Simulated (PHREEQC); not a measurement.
**Phosphoric acid bath: an equilibrium model**

Solution (25 °C): 0.005 mol/kgw H3PO4, 0.013 mol/kgw H2SO4 and 7.5e-05 mol/kgw H4SiO4. Closed to the air; pH follows from the charge balance.

Computed with PHREEQC (ion-association model, wateq4f.dat).

Q: Give the saturation index SI = log(IAP/K) of SiO2(a) (SiO2), Chalcedony (SiO2), before anything precipitates. Which could form?

A: SiO2(a) -1.41; Chalcedony -0.57. All of them are undersaturated. (pH 1.74.)

H3PO4, which wateq4f.dat lacks, is added to it with the constant of phreeqc.dat.
